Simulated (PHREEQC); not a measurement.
PHREEQC input (ion-association model, wateq4f.dat):

```
SOLUTION 1
  temp 25
  units mol/kgw
  pH 7 charge
  F 0.055
  N(-3) 0.002
  Si 2.5e-07
END
```

Output (species under 1e-12 mol/kgw left out):

```
Initial solution 1.

-----------------------------Solution composition------------------------------

	Elements           Molality       Moles

	F                 5.500e-02   5.500e-02
	N(-3)             2.000e-03   2.000e-03
	Si                2.500e-07   2.500e-07

----------------------------Description of solution----------------------------

                                       pH  =   2.332      Charge balance
                                       pe  =   4.000
                        Activity of water  =   0.999
                 Ionic strength (mol/kgw)  =   7.044e-03
                       Mass of water (kg)  =   1.000e+00
                 Total alkalinity (eq/kg)  =  -5.300e-02
                       Temperature (°C)  =  25.00
                  Electrical balance (eq)  =  -2.169e-16
 Percent error, 100*(Cat-|An|)/(Cat+|An|)  =  -0.00
                               Iterations  =  13
                                  Total H  = 1.110734e+02
                                  Total O  = 5.550622e+01

----------------------------Distribution of species----------------------------

                                               Log       Log       Log    mole V
   Species          Molality    Activity  Molality  Activity     Gamma  cm³/mol

   H+              5.044e-03   4.661e-03    -2.297    -2.332    -0.034      0.00
   OH-             2.347e-12   2.146e-12   -11.629   -11.668    -0.039     (0)
   H2O             5.551e+01   9.990e-01     1.744    -0.000     0.000     18.07
F             5.500e-02
   HF              3.907e-02   3.913e-02    -1.408    -1.407     0.001     (0)
   F-              6.124e-03   5.598e-03    -2.213    -2.252    -0.039     (0)
   H2F2            3.984e-03   3.990e-03    -2.400    -2.399     0.001     (0)
   HF2-            9.195e-04   8.405e-04    -3.036    -3.075    -0.039     (0)
   SiF6-2          2.500e-07   1.768e-07    -6.602    -6.753    -0.150     (0)
N(-3)         2.000e-03
   NH4+            2.000e-03   1.831e-03    -2.699    -2.737    -0.038     (0)
   NH3             2.238e-10   2.238e-10    -9.650    -9.650     0.000     (0)
Si            2.500e-07
   SiF6-2          2.500e-07   1.768e-07    -6.602    -6.753    -0.150     (0)

------------------------------Saturation indices-------------------------------

  Phase               SI** log IAP   log K(298 K,   1 atm)

  Chalcedony      -10.54    -14.10   -3.55  SiO2
  Cristobalite    -10.51    -14.10   -3.59  SiO2
  H2(g)           -12.66    -15.81   -3.15  H2
  H2O(g)           -1.51     -0.00    1.51  H2O
  NH3(g)          -11.42     -9.65    1.77  NH3
  O2(g)           -57.86    -60.75   -2.89  O2
  Quartz          -10.12    -14.10   -3.98  SiO2
  Silicagel       -11.08    -14.10   -3.02  SiO2
  SiO2(a)         -11.38    -14.10   -2.71  SiO2

**For a gas, SI = log10(fugacity). Fugacity = pressure * phi / 1 atm.
  For ideal gases, phi = 1.
```

No solid was allowed to form. Complexes and solids missing from the database can't appear. wateq4f.dat counts part of the HF as a dimer, H2F2, which phreeqc.dat doesn't know; its constant is uncertain. SiF6-2 is the database's only silicon fluoride. Rows of some solids may be left out of the saturation table. The pe isn't typed and stays at its default of 4, so the indices of metals, sulfur and redox gases mean little.
